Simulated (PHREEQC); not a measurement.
Part of a PHREEQC output (ion-association model, wateq4f.dat) (species under 1e-09 mol/kgw left out):

```
Initial solution 1.

-----------------------------Solution composition------------------------------

	Elements           Molality       Moles

	Cl                7.410e-02   7.410e-02
	K                 1.900e-03   1.900e-03
	Ni                8.100e-03   8.100e-03

----------------------------Description of solution----------------------------

                                       pH  =   1.333      Charge balance
                                       pe  =   4.000
                        Activity of water  =   0.998
                 Ionic strength (mol/kgw)  =   8.091e-02
                       Mass of water (kg)  =   1.000e+00
                 Total alkalinity (eq/kg)  =  -5.600e-02
                       Temperature (°C)  =  43.00
                  Electrical balance (eq)  =   6.985e-17
 Percent error, 100*(Cat-|An|)/(Cat+|An|)  =   0.00
                               Iterations  =   8
                                  Total H  = 1.110684e+02
                                  Total O  = 5.550622e+01

----------------------------Distribution of species----------------------------

                                               Log       Log       Log    mole V
   Species          Molality    Activity  Molality  Activity     Gamma  cm³/mol

   H+              5.600e-02   4.646e-02    -1.252    -1.333    -0.081      0.00
   H2O             5.551e+01   9.976e-01     1.744    -0.001     0.000     18.18
Cl            7.410e-02
   Cl-             7.341e-02   5.679e-02    -1.134    -1.246    -0.112     (0)
   NiCl+           5.214e-04   4.104e-04    -3.283    -3.387    -0.104     (0)
   NiCl2           8.306e-05   8.462e-05    -4.081    -4.073     0.008     (0)
K             1.900e-03
   K+              1.900e-03   1.470e-03    -2.721    -2.833    -0.112     (0)
Ni            8.100e-03
   Ni+2            7.496e-03   2.877e-03    -2.125    -2.541    -0.416     (0)
   NiCl+           5.214e-04   4.104e-04    -3.283    -3.387    -0.104     (0)
   NiCl2           8.306e-05   8.462e-05    -4.081    -4.073     0.008     (0)

------------------------------Saturation indices-------------------------------

  Phase               SI** log IAP   log K(316 K,   1 atm)

  Bunsenite       -11.33      0.12   11.45  NiO
  H2(g)           -10.67    -13.89   -3.22  H2
  H2O(g)           -1.07     -0.00    1.07  H2O
  Ni(OH)2         -11.95      0.12   12.07  Ni(OH)2
  O2(g)           -56.13    -59.13   -3.00  O2

**For a gas, SI = log10(fugacity). Fugacity = pressure * phi / 1 atm.
  For ideal gases, phi = 1.
```

Q: What share of the Ni does its main species hold, and what mean charge does dissolved Ni carry?

A: Ni+2 holds 93 % of the Ni; over all its species the charge per Ni is 1.92.

No solid was allowed to form. Constants without temperature data keep their 25 °C values here. Rows of some solids may be left out of the saturation table. The pe isn't typed and stays at its default of 4, so the indices of metals, sulfur and redox gases mean little. Solids whose constants lack an enthalpy keep their 25 °C log K in the table.
